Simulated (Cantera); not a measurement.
An isothermal, constant-pressure homogeneous reactor starts with CH4 : H2 : CO2 : N2 = 0.0094 : 1 : 0.023 : 0.011 (molar parts), at 2873 K and 105 Torr.

Cantera simulation using GRI-Mech 3.0 (53 species, 325 reactions); the numbers are that mechanism's predictions, not measurements.

x: mole fraction; the columns are a selection and need not sum to one.

```
t (s)          x CH4   x H2    x CO2   x CH2CO     x HO2     x CH3
--------  ----------  -----  -------  --------  --------  --------
4.00e-6   (withheld)  0.956   0.0219  9.45e-11  4.11e-11  0.000572
2.00e-5   (withheld)  0.943   0.0191   1.93e-8  1.74e-10   0.00174
0.000100  (withheld)  0.897  0.00143   7.44e-7  2.53e-10   0.00242
0.000503  (withheld)  0.868  6.63e-5   9.83e-7  3.64e-10  0.000374
0.00252   (withheld)  0.815  5.51e-5   2.85e-9  3.73e-10   2.89e-6
0.0126      2.28e-11  0.724  5.29e-5    <1e-12  6.95e-10  1.17e-10
0.0633      1.78e-11  0.714  5.26e-5    <1e-12  7.35e-10  9.73e-11
0.317       1.78e-11  0.714  5.26e-5    <1e-12  7.35e-10  9.73e-11
1.59        1.78e-11  0.714  5.26e-5    <1e-12  7.35e-10  9.73e-11
7.97        1.78e-11  0.714  5.26e-5    <1e-12  7.35e-10  9.73e-11
39.9        1.78e-11  0.714  5.26e-5    <1e-12  7.35e-10  9.73e-11
200         1.78e-11  0.714  5.26e-5    <1e-12  7.35e-10  9.73e-11
```

Q: Complete the blanks.

A: 
- 4.00e-6, x CH4: 0.00842
- 2.00e-5, x CH4: 0.00709
- 0.000100, x CH4: 0.00292
- 0.000503, x CH4: 0.000251
- 0.00252, x CH4: 1.06e-6
